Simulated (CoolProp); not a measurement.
A single-stage vapour-compression cycle with the fluid: evaporating at 203.15 K (dew point), condensing at 267.15 K (bubble point), superheat 2 K, subcooling 5 K, compressor efficiency 0.75, no pressure losses. The same conditions are run with several fluids, on thermodynamics alone (safety and materials aside).

Values from CoolProp's reference Helmholtz-energy equation of state of each fluid (CHF3 (R23): Penoncello 2003; ethane: Bücker 2006; CH3F (R41): Lemmon 2006; R125: Lemmon 2005; nitrous oxide: Lemmon 2006; propylene: Lemmon 2013).

```json
[
 {"fluid": "CHF3 (R23)", "cooling COP": "?", "pressure ratio": "10.9", "discharge temperature (K)": "346.0", "refrigerating effect (kJ/kg)": "?", "volumetric capacity (kJ/m³)": "1260"},
 {"fluid": "ethane", "cooling COP": "?", "pressure ratio": "8.24", "discharge temperature (K)": "329.0", "refrigerating effect (kJ/kg)": "301", "volumetric capacity (kJ/m³)": "1410"},
 {"fluid": "CH3F (R41)", "cooling COP": "?", "pressure ratio": "11.0", "discharge temperature (K)": "?", "refrigerating effect (kJ/kg)": "347", "volumetric capacity (kJ/m³)": "1150"},
 {"fluid": "R125", "cooling COP": "1.78", "pressure ratio": "18.4", "discharge temperature (K)": "299.5", "refrigerating effect (kJ/kg)": "110", "volumetric capacity (kJ/m³)": "?"},
 {"fluid": "nitrous oxide", "cooling COP": "1.68", "pressure ratio": "9.79", "discharge temperature (K)": "383.7", "refrigerating effect (kJ/kg)": "244", "volumetric capacity (kJ/m³)": "1810"},
 {"fluid": "propylene", "cooling COP": "1.90", "pressure ratio": "15.1", "discharge temperature (K)": "333.9", "refrigerating effect (kJ/kg)": "333", "volumetric capacity (kJ/m³)": "?"}
]
```

### Question
What belongs in the gaps?

### Answer

- CHF3 (R23), cooling COP: 1.67
- CHF3 (R23), refrigerating effect (kJ/kg): 149
- ethane, cooling COP: 1.70
- CH3F (R41), cooling COP: 1.73
- CH3F (R41), discharge temperature (K): 392.0
- R125, volumetric capacity (kJ/m³): 236
- propylene, volumetric capacity (kJ/m³): 269
